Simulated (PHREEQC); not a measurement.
PHREEQC input (Pitzer model, pitzer.dat):

```
SOLUTION 1
  temp 25
  units mol/kgw
  pH 7 charge
  Cl 0.092
  K 0.092
END
SELECTED_OUTPUT 1
  -reset false
  -pH true
  -pe true
  -ionic_strength true
  -water true
  -totals Ba Cl K Si
  -molalities H+ K+ Ba+2 Cl- H4SiO4 OH- H3SiO4- H2SiO4-2
  -equilibrium_phases Quartz
  -saturation_indices SiO2(a) Sylvite
PRINT
  -reset false
USE solution 1
REACTION 1
  BaCl2 1
  0 0.0208 0.0417 0.0625 0.0833 0.104 0.125 0.146 0.167 0.188 0.208 0.229 0.25 moles
EQUILIBRIUM_PHASES 1
  Quartz 0 0.5
END
```

Selected output (columns that matter, 9 of 13 rows; BaCl2 added (mol) added in front):

```
BaCl2 added (mol)	pH	mu	Ba	Cl	Si	m_H+	m_Ba+2	m_Cl-	m_H4SiO4	m_OH-	si_Sylvite
0	6.7867	0.092	0	0.092	0.00010364	2.0407e-07	0	0.092	0.00010351	7.8316e-08	-3.1965
0.0417	6.7706	0.2171	0.0417	0.1754	0.00010329	2.2428e-07	0.0417	0.1754	0.00010315	8.3332e-08	-2.9897
0.0625	6.7623	0.2795	0.0625	0.217	0.00010311	2.3115e-07	0.0625	0.217	0.00010296	8.4748e-08	-2.9195
0.0833	6.7539	0.3419	0.0833	0.2586	0.00010293	2.3686e-07	0.0833	0.2586	0.00010278	8.5804e-08	-2.8605
0.125	6.7372	0.467	0.125	0.342	0.00010255	2.4599e-07	0.125	0.342	0.00010239	8.7248e-08	-2.7645
0.167	6.7205	0.593	0.167	0.426	0.00010216	2.5312e-07	0.167	0.426	0.000102	8.8149e-08	-2.6867
0.188	6.7123	0.656	0.188	0.468	0.00010196	2.5613e-07	0.188	0.468	0.0001018	8.8465e-08	-2.6528
0.208	6.7045	0.716	0.208	0.508	0.00010177	2.5872e-07	0.208	0.508	0.0001016	8.8705e-08	-2.6228
0.25	6.6886	0.842	0.25	0.592	0.00010136	2.6347e-07	0.25	0.592	0.00010119	8.9057e-08	-2.5658
```
